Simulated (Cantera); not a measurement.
Cantera with NASA thermochemical tables; ideal gases at 1 bar, condensed phases pure. Values are per mole of reaction as written; species without (g) are pure solids or liquids, kept so even where they would boil at 1 bar.

O₃(g) + 6 Li = 3 Li₂O, with ΔH° = -1937.9 kJ and ΔS° = -300.1 J/K at 300 K.

How far is the shortcut ΔG° ≈ ΔH°(300 K) − T·ΔS°(300 K) from the full temperature-dependent value at 375, 425, 475, 525, 575, 625 K?


```json
[
 {"T (K)": "375", "shortcut (kJ)": "-1825.4", "full (kJ)": "-1825.2", "difference (kJ)": "-0.2", "difference in log10 K": "0.03", "condensed phases": "Li(s), Li₂O(s)"},
 {"T (K)": "425", "shortcut (kJ)": "-1810.4", "full (kJ)": "-1809.9", "difference (kJ)": "-0.5", "difference in log10 K": "0.06", "condensed phases": "Li(s), Li₂O(s)"},
 {"T (K)": "475", "shortcut (kJ)": "-1795.4", "full (kJ)": "-1793.7", "difference (kJ)": "-1.7", "difference in log10 K": "0.19", "condensed phases": "Li(l), Li₂O(s)"},
 {"T (K)": "525", "shortcut (kJ)": "-1780.4", "full (kJ)": "-1776.2", "difference (kJ)": "-4.2", "difference in log10 K": "0.42", "condensed phases": "Li(l), Li₂O(s)"},
 {"T (K)": "575", "shortcut (kJ)": "-1765.4", "full (kJ)": "-1758.6", "difference (kJ)": "-6.8", "difference in log10 K": "0.62", "condensed phases": "Li(l), Li₂O(s)"},
 {"T (K)": "625", "shortcut (kJ)": "-1750.4", "full (kJ)": "-1741.0", "difference (kJ)": "-9.4", "difference in log10 K": "0.79", "condensed phases": "Li(l), Li₂O(s)"}
]
```
The shortcut ignores heat capacities and the phase changes listed.
